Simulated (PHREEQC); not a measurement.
H2SO4 is added in steps, without added water, to 1 kg of water holding 0.012 mol AgF, 0.00048 mol HBF4 and 9.4e-05 mol Cu(NO3)2, at 42 °C. Oxygen is held at 0.21 atm. CO2 from the air is kept out. Only these solids could form: Tenorite, Brochantite, Antlerite, Cu2(OH)3NO3, Ag2O, Ag2SO4, Chalcanthite, CuF2:2H2O.

Base run: PHREEQC, ion-association model, wateq4f.dat. Each further column changes one thing. The table gives SO4-2 (mol/kgw).

| H2SO4 added (mol) | base | AgF left out | temperature from 42 to 60 °C | Cu(NO3)2 from 9.4e-05 to 1.88e-05 mol/kgw | no solid may form |
|---|---|---|---|---|---|
| 0 | 0 | 0 | 0 | 0 | 0 |
| 0.002344 | 0.00195 | 0.00162 | (withheld) | 0.00196 | 0.00195 |
| 0.005156 | 0.00397 | 0.00290 | (withheld) | 0.00399 | 0.00397 |
| 0.0075 | 0.00514 | (withheld) | 0.00476 | 0.00515 | 0.00514 |
| 0.009844 | 0.00596 | 0.00441 | 0.00530 | 0.00597 | 0.00596 |
| 0.01266 | 0.00671 | 0.00513 | (withheld) | 0.00672 | 0.00671 |
| 0.015 | 0.00724 | 0.00566 | (withheld) | 0.00725 | 0.00724 |

Problem. Some entries are withheld; supply them.

Solution. 
- 0.002344, temperature from 42 to 60 °C: 0.00191
- 0.005156, temperature from 42 to 60 °C: 0.00382
- 0.0075, AgF left out: 0.00372
- 0.01266, temperature from 42 to 60 °C: 0.00576
- 0.015, temperature from 42 to 60 °C: 0.00606

Constants without temperature data keep their 25 °C values here. Real BF4- forms and hydrolyses slowly; the run takes it at equilibrium. Solids allowed in the column 'AgF left out': Tenorite, Brochantite, Antlerite, Cu2(OH)3NO3, Chalcanthite, CuF2:2H2O.
